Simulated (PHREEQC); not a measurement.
**City or well water: an equilibrium model**

Model water analysis in mmol/kgw, 70 °C, pH 6.22, pe 1.6:

| constituent | mmol/kgw |
|---|---|
| Na | 0.442 |
| K | 0.162 |
| Ca | 0.516 |
| Mg | 0.00953 |
| Cl | 0.531 |
| S(6) | 0.174 |
| Alkalinity (meq/kgw) | 0.824 |
| Li | 0.000494 |
| Sr | 0.00659 |
| Si | 0.00247 |
| Br | 0.031 |
| Ba | 0.02 |
| Mn(2) | 0.0222 |

Valence states are taken as typed.

Equilibrium calculation in PHREEQC: ion-association model, phreeqc.dat.

Each row changes one thing in this solution. No solid was allowed to form.

| case | ionic strength (mol/kgw) | CO2 (mol/kgw) | HCO3- (mol/kgw) | Ca+2 (mol/kgw) | SO4-2 (mol/kgw) | Mn+2 (mol/kgw) | SI of Rhodochrosite (MnCO3) | SI of Barite (BaSO4) |
|---|---|---|---|---|---|---|---|---|
| as made | 0.00242 | 0.000943 | 0.000816 | 0.000498 | 0.000159 | 2.01e-5 | -0.55 | +0.81 |
| pH from 6.22 to 5.5 at the same alkalinity | 0.00242 | 0.00497 | 0.000819 | 0.000498 | 0.000159 | 2.02e-5 | ___ | +0.81 |
| all concentrations times 3 at the same typed pH | 0.00702 | ___ | 0.00241 | 0.00144 | 0.000434 | 5.35e-5 | ___ | +1.56 |
| Li from 0.000494 to 0.00148 mmol/kgw | 0.00242 | 0.000943 | 0.000816 | 0.000498 | 0.000159 | 2.01e-5 | -0.55 | +0.81 |
| K from 0.162 to 0.486 mmol/kgw | 0.00258 | ___ | 0.000816 | 0.000498 | 0.000159 | 2.01e-5 | -0.55 | ___ |

Question: Some entries are withheld; supply them.

Answer: 
- pH from 6.22 to 5.5 at the same alkalinity, SI of Rhodochrosite (MnCO3): -1.27
- all concentrations times 3 at the same typed pH, CO2 (mol/kgw): 0.00268
- all concentrations times 3 at the same typed pH, SI of Rhodochrosite (MnCO3): +0.27
- K from 0.162 to 0.486 mmol/kgw, CO2 (mol/kgw): 0.000941
- K from 0.162 to 0.486 mmol/kgw, SI of Barite (BaSO4): +0.80

Some of these states are supersaturated (in Barite, Rhodochrosite, for instance). Constants without temperature data keep their 25 °C values here.
